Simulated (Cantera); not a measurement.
A closed system holds: 1 mol HMDSO, 0.81 mol O2, 0.15 mol H2.

These are equilibrium values from Cantera (NASA tables, ideal gas, pure condensed phases), not measurements of a reactor. Candidate condensed phases: C, C6H6, C7H8, C8H18, H2O, Si, SiC, SiO2; 123 gas species. The feed counts by its element totals alone. Mutual solubility and eutectic melting of coexisting phases are not modelled. The tables hold silica as quartz up to 1696 K and as liquid above; real silica turns to tridymite and cristobalite and melts near 1996 K. Kinetics and transport are ignored.

Stable condensed phases, one row left out:

```
T in °C \ P in Pa
              5     26    140    710   3700  19000 100000
   1452       A      A      A      A      A      A      A
   1377       A      A      A      A      A      A      B
   1302       A      A      A      A      A      A      B
   1227       A      A      A      A      A      B      B
   1077       A      A      A      B      B      B      B
   1002       A      A      A      B      B      B      B
    927       A      B      B      B      B      B      B
    852       B      B      B      B      B      B      B
    777       B      B      B      B      B      B      B
    702       B      B      B      B      B      B      B
    627       B      B      B      B      B      B      B
    552       B      B      B      B      B      B      B
    477       B      B      B      B      B      B      B
```

A: C + SiC; B: C + SiC + SiO2.

Give the row for 1152 °C.

5: C + SiC; 26: C + SiC; 140: C + SiC; 710: C + SiC; 3700: C + SiC + SiO2; 19000: C + SiC + SiO2; 100000: C + SiC + SiO2.
